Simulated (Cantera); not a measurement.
What does this Cantera script print?

```python
import numpy as np
import cantera as ct

gas_names = """
    Fe FeO N NO NO2 NO3 N2 N2O O O2 O3 S SN SO SO2 SO3 S2 S2O S8
""".split()
cond_names = """
    Fe(a) Fe(c) Fe(d) Fe(L) FeO(s) FeO(L) FeS(a) FeS(b) FeS(c) FeS(L) FeSO4(s) FeS2(s) Fe2O3(s)
    Fe2S3O12(s) Fe3O4(s) S(cr1) S(cr2) S(L)
""".split()


# ... load() reads the species with a 1 bar reference pressure and builds the phases ...
atoms = {
    'FeS2': {'Fe': 1, 'S': 2},
    'SO2': {'S': 1, 'O': 2},
    'N2': {'N': 2},
}
top_T = {'FeSO4(s)': 950, 'FeS2(s)': 1010, 'Fe2O3(s)': 1830, 'Fe2S3O12(s)': 1100, 'Fe3O4(s)': 1870}  # K; cautious upper limits of use, not melting points


# ... equilibrate(T, P, feed) seeds the gas with the atoms and calls Mixture.equilibrate('TP', solver="vcs", rtol=1e-11, max_steps=5000) ...
results = []
P = 170000  # Pa
for T in [650, 700, 750, 800, 850, 900, 950, 1000, 1050, 1100, 1150, 1200, 1250]:
    for m in [2.5, 6.5, 10, 15, 19, 23, 27, 31]:
        feed = {'FeS2': 1, 'SO2': 4.1, 'N2': m}  # mol
        mix = equilibrate(T, P, feed)
        results.append((T, P, feed, dict(zip(mix.species_names, mix.species_moles))))

for T, P, feed, n in results:
    print(f"{T:7g} {feed['N2']:10.4g}  " + (" + ".join(c for c in cond_names if n.get(c, 0) > 1e-12) or "gas only"))
```

It prints:

```
    650        2.5  FeSO4(s) + FeS2(s)
    650        6.5  FeSO4(s) + FeS2(s)
    650         10  FeS2(s) + Fe2O3(s)
    650         15  FeS2(s) + Fe2O3(s)
    650         19  FeS2(s) + Fe2O3(s)
    650         23  FeS2(s) + Fe2O3(s)
    650         27  FeS2(s) + Fe2O3(s)
    650         31  FeS2(s) + Fe2O3(s)
    700        2.5  FeS2(s) + Fe2O3(s)
    700        6.5  FeS2(s) + Fe2O3(s)
    700         10  FeS2(s) + Fe3O4(s)
    700         15  FeS2(s) + Fe3O4(s)
    700         19  FeS2(s) + Fe3O4(s)
    700         23  FeS2(s) + Fe3O4(s)
    700         27  FeS2(s) + Fe3O4(s)
    700         31  FeS2(s) + Fe3O4(s)
    750        2.5  FeS2(s) + Fe3O4(s)
    750        6.5  FeS2(s) + Fe3O4(s)
    750         10  FeS2(s) + Fe3O4(s)
    750         15  FeS2(s) + Fe3O4(s)
    750         19  FeS2(s) + Fe3O4(s)
    750         23  FeS2(s) + Fe3O4(s)
    750         27  FeS2(s) + Fe3O4(s)
    750         31  FeS2(s) + Fe3O4(s)
    800        2.5  FeS2(s) + Fe3O4(s)
    800        6.5  FeS2(s) + Fe3O4(s)
    800         10  FeS2(s) + Fe3O4(s)
    800         15  FeS2(s) + Fe3O4(s)
    800         19  FeS2(s) + Fe3O4(s)
    800         23  FeS2(s) + Fe3O4(s)
    800         27  FeS2(s) + Fe3O4(s)
    800         31  FeS2(s) + Fe3O4(s)
    850        2.5  FeS2(s) + Fe3O4(s)
    850        6.5  FeS2(s) + Fe3O4(s)
    850         10  FeS2(s) + Fe3O4(s)
    850         15  FeS2(s) + Fe3O4(s)
    850         19  FeS2(s) + Fe3O4(s)
    850         23  FeS2(s) + Fe3O4(s)
    850         27  FeS2(s) + Fe3O4(s)
    850         31  FeS2(s) + Fe3O4(s)
    900        2.5  FeS2(s) + Fe3O4(s)
    900        6.5  FeS(c) + FeS2(s)
    900         10  FeS(c) + FeS2(s)
    900         15  FeS(c) + FeS2(s)
    900         19  FeS(c) + FeS2(s)
    900         23  FeS(c) + FeS2(s)
    900         27  FeS(c) + FeS2(s)
    900         31  FeS(c) + FeS2(s)
    950        2.5  FeS(c) + FeS2(s)
    950        6.5  FeS(c)
    950         10  FeS(c)
    950         15  FeS(c)
    950         19  FeS(c)
    950         23  FeS(c)
    950         27  FeS(c)
    950         31  FeS(c)
   1000        2.5  FeS(c)
   1000        6.5  FeS(c)
   1000         10  FeS(c)
   1000         15  FeS(c)
   1000         19  FeS(c)
   1000         23  FeS(c)
   1000         27  FeS(c)
   1000         31  FeS(c)
   1050        2.5  FeS(c)
   1050        6.5  FeS(c)
   1050         10  FeS(c)
   1050         15  FeS(c)
   1050         19  FeS(c)
   1050         23  FeS(c)
   1050         27  FeS(c)
   1050         31  FeS(c)
   1100        2.5  FeS(c)
   1100        6.5  FeS(c)
   1100         10  FeS(c)
   1100         15  FeS(c)
   1100         19  FeS(c)
   1100         23  FeS(c)
   1100         27  FeS(c)
   1100         31  FeS(c)
   1150        2.5  FeS(c)
   1150        6.5  FeS(c)
   1150         10  FeS(c)
   1150         15  FeS(c)
   1150         19  FeS(c)
   1150         23  FeS(c)
   1150         27  FeS(c)
   1150         31  FeS(c)
   1200        2.5  FeS(c)
   1200        6.5  FeS(c)
   1200         10  FeS(c)
   1200         15  FeS(c)
   1200         19  FeS(c)
   1200         23  FeS(c)
   1200         27  FeS(c)
   1200         31  FeS(c)
   1250        2.5  FeS(c)
   1250        6.5  FeS(c)
   1250         10  FeS(c)
   1250         15  FeS(c)
   1250         19  FeS(c)
   1250         23  FeS(c)
   1250         27  FeS(c)
   1250         31  FeS(c)
```

These are equilibrium values from Cantera (NASA tables, ideal gas, pure condensed phases), not measurements of a reactor. FeS: taken at fixed stoichiometry.
